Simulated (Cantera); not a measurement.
**Silicon carbide growth: (CH₃)₂SiCl₂ + C₂H₂ + H₂**

Feed: 1 mol (CH₃)₂SiCl₂, 0.092 mol C₂H₂, 29 mol H₂.

Cantera equilibrium calculation (NASA polynomials, part measured and part estimated; ideal gas, pure solids and liquids). Candidate condensed phases: C, C₆H₆, C₇H₈, C₈H₁₈, Si, SiC; 109 gas species. The feed counts by its element totals alone. The tables' values for SiCl₃ are old estimates. The numbers say what is thermodynamically allowed, not how fast it happens.

### Question
Map the stable condensed phases over T = 1423, 1523, 1623, 1723, 1823, 1923, 2023, 2123, 2223, 2323, 2423, 2523 K and P in Pa = 100, 270, 720, 1900, 5200, 14000, 37000, 100000.

### Answer
```
T in K \ P in Pa
            100    270    720   1900   5200  14000  37000 100000
   2523       A      A      A      A      A      B      B      B
   2423       A      A      A      A      B      B      B      B
   2323       A      A      A      B      B      B      B      B
   2223       A      B      B      B      B      B      B      B
   2123       B      B      B      B      B      B      B      B
   2023       B      B      B      B      B      B      B      B
   1923       B      B      B      B      B      B      B      B
   1823       B      B      B      B      B      B      B      B
   1723       B      B      B      B      B      B      B      B
   1623       B      B      B      B      B      B      B      B
   1523       B      B      B      B      B      B      B      B
   1423       B      B      B      B      B      B      B      B
```
A: C; B: C + SiC.
